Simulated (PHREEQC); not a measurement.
Solution (25 °C): 0.36 mmol/kgw HF, 11 mmol/kgw NaF and 0.031 mmol/kgw (NH4)2SiF6. Closed to the air; pH follows from the charge balance.

Model: ion-association model, phreeqc.dat, run in PHREEQC.

Problem. Give the saturation index SI = log(IAP/K) of SiO2(a) (SiO2), Quartz (SiO2), Chalcedony (SiO2), before anything precipitates. Which could form?

Solution. SiO2(a) -2.08; Quartz -0.81; Chalcedony -1.24. All of them are undersaturated. (pH 4.59.)

SiF6-2 is the database's only silicon fluoride.
